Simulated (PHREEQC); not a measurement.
H3PO4 is added in steps, without added water, to 1 kg of water holding 8.8 mmol/kgw NH4HF2, 0.63 mmol/kgw (NH4)2SiF6 and 0.64 mmol/kgw HCl, at 20 °C. Oxygen is held at 0.21 atm. The system is closed to CO2. Nothing may precipitate in this run.

Base run: PHREEQC, ion-association model, wateq4f.dat. Each further column changes one thing. The table gives H3PO4 (mol/kgw).

| H3PO4 added (mol) | base | Davies equation for every ion | all activity coefficients set to 1 | database phreeqc.dat | metal-ligand complexes left out |
|---|---|---|---|---|---|
| 0 | 0 | 0 | 0 | 0 | 0 |
| 0.0015 | 0.000160 | 0.000159 | 0.000164 | 0.000166 | 0.000160 |
| 0.003 | 0.000393 | 0.000390 | 0.000406 | 0.000408 | 0.000393 |
| 0.0045 | 0.000708 | 0.000702 | 0.000735 | 0.000732 | 0.000708 |
| 0.006 | 0.00111 | 0.00110 | 0.00116 | 0.00114 | 0.00111 |
| 0.0075 | 0.00159 | 0.00158 | 0.00168 | 0.00164 | 0.00159 |
| 0.009 | 0.00216 | 0.00214 | 0.00228 | 0.00221 | 0.00216 |
| 0.0105 | 0.00280 | 0.00278 | 0.00296 | 0.00286 | 0.00280 |
| 0.012 | 0.00350 | 0.00347 | 0.00371 | 0.00356 | 0.00350 |

H3PO4, which wateq4f.dat lacks, is added to it with the constant of phreeqc.dat. SiF6-2 is the database's only silicon fluoride. wateq4f.dat counts part of the HF as a dimer, H2F2, which phreeqc.dat doesn't know; its constant is uncertain. phreeqc.dat and wateq4f.dat share most of their constants, so their agreement is no independent check.
